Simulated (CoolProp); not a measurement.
Vapour pressure (kPa) of CF3OCH3 (HFE-143m): the reference equation beside estimates from Tc = 104.8 °C, pc = 3645 kPa, ω = 0.289.

Computed with CoolProp (reference Helmholtz-energy equation of state, Akasaka 2012).

```
T (°C)  reference  van der Waals  Soave-Redlich-Kwong
------  ---------  -------------  -------------------
18.25       469.1           1176                474.0
24.45       565.1              …                571.9
30.65           …              …                684.4
36.85       800.8           1567                812.7
42.95       940.5              …                955.6
49.15        1100           1866                    …
55.35        1280           2029                 1302
61.55        1480           2201                 1507
67.75           …              …                 1734
73.95        1951              …                 1985
```

Question: What belongs in the gaps?

Answer: 
- 24.45, van der Waals: 1298
- 30.65, reference: 675.3
- 30.65, van der Waals: 1429
- 42.95, van der Waals: 1711
- 49.15, Soave-Redlich-Kwong: 1119
- 67.75, reference: 1703
- 67.75, van der Waals: 2381
- 73.95, van der Waals: 2570

Absolute difference from the reference over all 10 rows, mean and median: van der Waals 81.8 and 75.8 %, Soave-Redlich-Kwong 1.6 and 1.7 %.
